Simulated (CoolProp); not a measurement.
n-dodecane at 499.61 K and 9.21 MPa flows at 0.29 m/s in a round tube of 20 mm bore and 0.25 µm roughness, fully developed (64/Re and Nu = 3.66 if laminar; Colebrook and Gnielinski if turbulent). Each further row changes one setting.

Values from CoolProp's reference Helmholtz-energy equation of state, Lemmon 2004. It is a short technical equation, of lower accuracy than the large ones.

```csv
case,Reynolds number,Darcy friction factor,pressure drop (Pa/m),heat-transfer coefficient (W/(m² K)),mass flow (kg/h)
as stated,16100,0.0273,34.9,590,199
velocity 0.58 m/s,32300,0.0231,118,1090,399
diameter 40 mm,32300,0.0231,14.8,544,798
```

Viscosity comes from a separate model (Huber 2004). Thermal conductivity comes from a separate model (Huber 2004).
